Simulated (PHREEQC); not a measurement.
PHREEQC input (ion-association model, wateq4f.dat):

```
SOLUTION 1
  temp 65
  units mmol/kgw
  pH 7 charge
  Cl 14
  Cu(2) 6.4
  B 1.1
END
```

Output (species under 1e-08 mol/kgw left out):

```
Initial solution 1.

-----------------------------Solution composition------------------------------

	Elements           Molality       Moles

	B                 1.100e-03   1.100e-03
	Cl                1.400e-02   1.400e-02
	Cu(2)             6.400e-03   6.400e-03

----------------------------Description of solution----------------------------

                                       pH  =   2.975      Charge balance
                                       pe  =   4.000
                        Activity of water  =   1.000
                 Ionic strength (mol/kgw)  =   1.905e-02
                       Mass of water (kg)  =   1.000e+00
                 Total alkalinity (eq/kg)  =  -1.200e-03
                       Temperature (°C)  =  65.00
                  Electrical balance (eq)  =   7.050e-11
 Percent error, 100*(Cat-|An|)/(Cat+|An|)  =   0.00
                               Iterations  =   9
                                  Total H  = 1.110169e+02
                                  Total O  = 5.550952e+01

----------------------------Distribution of species----------------------------

                                               Log       Log       Log    mole V
   Species          Molality    Activity  Molality  Activity     Gamma  cm³/mol

   H+              1.200e-03   1.060e-03    -2.921    -2.975    -0.054      0.00
   H2O             5.551e+01   9.996e-01     1.744    -0.000     0.000     18.37
B             1.100e-03
   H3BO3           1.100e-03   1.105e-03    -2.959    -2.957     0.002     (0)
Cl            1.400e-02
   Cl-             1.332e-02   1.146e-02    -1.875    -1.941    -0.065     (0)
   CuCl+           6.657e-04   5.741e-04    -3.177    -3.241    -0.064     (0)
   CuCl2           5.153e-06   5.175e-06    -5.288    -5.286     0.002     (0)
Cu(2)         6.400e-03
   Cu+2            5.729e-03   3.308e-03    -2.242    -2.480    -0.238     (0)
   CuCl+           6.657e-04   5.741e-04    -3.177    -3.241    -0.064     (0)
   CuCl2           5.153e-06   5.175e-06    -5.288    -5.286     0.002     (0)
   CuOH+           3.616e-08   3.119e-08    -7.442    -7.506    -0.064     (0)
   Cu2(OH)2+2      2.541e-08   1.412e-08    -7.595    -7.850    -0.255     (0)

------------------------------Saturation indices-------------------------------

  Phase               SI** log IAP   log K(338 K,   1 atm)

  Atacamite        -3.70      2.02    5.72  Cu2(OH)3Cl
  Cu(OH)2          -3.85      3.47    7.32  Cu(OH)2
  H2(g)           -13.95    -17.25   -3.30  H2
  H2O(g)           -0.60     -0.00    0.60  H2O
  Melanothallite   -9.02     -6.36    2.66  CuCl2
  O2(g)           -43.42    -46.50   -3.08  O2
  Tenorite         -2.83      3.47    6.30  CuO

**For a gas, SI = log10(fugacity). Fugacity = pressure * phi / 1 atm.
  For ideal gases, phi = 1.
```

This is a speciation only: nothing precipitates in the calculation. Species that the database lacks are ignored. Constants without temperature data keep their 25 °C values here. Rows of some solids may be left out of the saturation table. The pe isn't typed and stays at its default of 4, so the indices of metals, sulfur and redox gases mean little. Solids whose constants lack an enthalpy keep their 25 °C log K in the table.
